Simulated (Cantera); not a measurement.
Predominance diagram of B at 1477 °C against the partial pressures of O₂ and N₂ (log10, bar). Cantera with NASA thermochemical tables; ideal gases at 1 bar, condensed phases pure. Candidates: B(s), BN(s), B₂O₃(l). Only these pure phases compete in this equilibrium. 

Question: Which phase is stable at these pairs, and which metal-bearing vapour leads over it? (-6.5, -1.6); (-9.8, 0); (-3.9, -12.4); (0, -4.7); (0, -3.1); (0, -6.2); (-13.7, -4.7)

Answer: 
```csv
log p(O₂),log p(N₂),phase,chief vapour,log p (bar)
-6.5,-1.6,B₂O₃(l),B₂O₃,-2.8
-9.8,0,B₂O₃(l),B₂O₃,-2.8
-3.9,-12.4,B₂O₃(l),B₂O₃,-2.8
0,-4.7,B₂O₃(l),B₂O₃,-2.8
0,-3.1,B₂O₃(l),B₂O₃,-2.8
0,-6.2,B₂O₃(l),B₂O₃,-2.8
-13.7,-4.7,B₂O₃(l),B₂O₃,-2.8
```
